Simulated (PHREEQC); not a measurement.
Predominance of Ca at 25 °C: total Ca 1e-05 mol/kgw, in an inert sodium salt; pH is set by adding NaOH or an inert acid, and the ionic strength runs from 0.10 to 0.72 mol/kgw over the map. No CO2 enters from the air. The second axis is log10 of total P in mol/kgw; Ca is present as Ca, under 0.21 atm of O2. Only these solids could form: Portlandite, Hydroxyapatite.  Each point names the form that holds most of the Ca.

Computed with PHREEQC (ion-association model, wateq4f.dat).

```
log total P | pH from 1 to 13 in steps of 1
  -1.2 | 1111114433333
 -1.62 | 1111111422332
 -2.03 | 1111111122332
 -2.45 | 1111111122222
 -2.87 | 1111111122222
 -3.28 | 1111111112222
  -3.7 | 1111111112222
 -4.12 | 1111111112222
 -4.53 | 1111111111222
 -4.95 | 1111111111222
 -5.37 | 1111111111122
 -5.78 | 1111111111111
  -6.2 | 1111111111111
```

Key: 1 = Ca+2, 2 = Hydroxyapatite (solid), 3 = CaPO4-, 4 = CaHPO4 (aq).

Phases and species missing from the database can't appear, and slow reactions may keep a real system off this map. H3PO4, which wateq4f.dat lacks, is added to it with the constant of phreeqc.dat.
